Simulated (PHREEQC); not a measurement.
Predominance of Fe at 25 °C: total Fe 0.002 mol/kgw, F 0.00062, S(6) 0.0045, in an inert sodium salt; pH is set by adding NaOH or an inert acid, and the ionic strength runs from 0.036 to 0.17 mol/kgw over the map. No CO2 enters from the air. The second axis is pe, inside the stability field of water, with full redox equilibrium; S(-2) is shut off. The run lets Goethite, Jarosite-Na, Melanterite, Magnetite precipitate or redissolve, and no other solid.  Each point names the form that holds most of the Fe.

Model: ion-association model, wateq4f.dat, run in PHREEQC.

Question: Which form predominates at each of these points? (1) pH 2, pe 3.5 (Eh 0.21 V); (2) pH 9, pe -5.5 (Eh -0.33 V); (3) pH 1, pe 8 (Eh 0.47 V); (4) pH 12, pe 5 (Eh 0.30 V); (5) pH 13, pe -10 (Eh -0.59 V); (6) pH 10, pe 8 (Eh 0.47 V).

Answer: (1) Fe+2; (2) Magnetite (solid); (3) Fe+2; (4) Goethite (solid); (5) Magnetite (solid); (6) Goethite (solid).

Phases and species missing from the database can't appear, and slow reactions may keep a real system off this map. Fluoro complexes past AlF4- and FeF3 are missing from the database. Solid Fe(OH)2 and iron metal are not in the database.
